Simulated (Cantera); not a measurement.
Cantera with NASA thermochemical tables; ideal gases at 1 bar, condensed phases pure. Values are per mole of reaction as written; species without (g) are pure solids or liquids, kept so even where they would boil at 1 bar. NbO: taken at fixed stoichiometry.

Nb + 3 H2(g) + N2O(g) = 2 NH3(g) + NbO

```json
[
 {"T (K)": "300", "ΔH° (kJ)": "-593.2", "ΔS° (J/K)": "-217.2", "ΔG° (kJ)": "-528.1", "log10 K": "91.94"},
 {"T (K)": "1448", "ΔH° (kJ)": "-611.5", "ΔS° (J/K)": "-250.5", "ΔG° (kJ)": "-248.7", "log10 K": "8.97"},
 {"T (K)": "1548", "ΔH° (kJ)": "-611.3", "ΔS° (J/K)": "-250.4", "ΔG° (kJ)": "-223.6", "log10 K": "7.55"},
 {"T (K)": "1648", "ΔH° (kJ)": "-611.0", "ΔS° (J/K)": "-250.3", "ΔG° (kJ)": "-198.6", "log10 K": "6.29"},
 {"T (K)": "1748", "ΔH° (kJ)": "-610.6", "ΔS° (J/K)": "-250.0", "ΔG° (kJ)": "-173.6", "log10 K": "5.19"},
 {"T (K)": "1848", "ΔH° (kJ)": "___", "ΔS° (J/K)": "___", "ΔG° (kJ)": "___", "log10 K": "___"},
 {"T (K)": "1948", "ΔH° (kJ)": "___", "ΔS° (J/K)": "___", "ΔG° (kJ)": "___", "log10 K": "___"}
]
```

Task: Fill in the missing entries.

Result: 
- 1848, ΔH° (kJ): -610.0
- 1848, ΔS° (J/K): -249.7
- 1848, ΔG° (kJ): -148.6
- 1848, log10 K: 4.20
- 1948, ΔH° (kJ): -609.3
- 1948, ΔS° (J/K): -249.3
- 1948, ΔG° (kJ): -123.6
- 1948, log10 K: 3.32
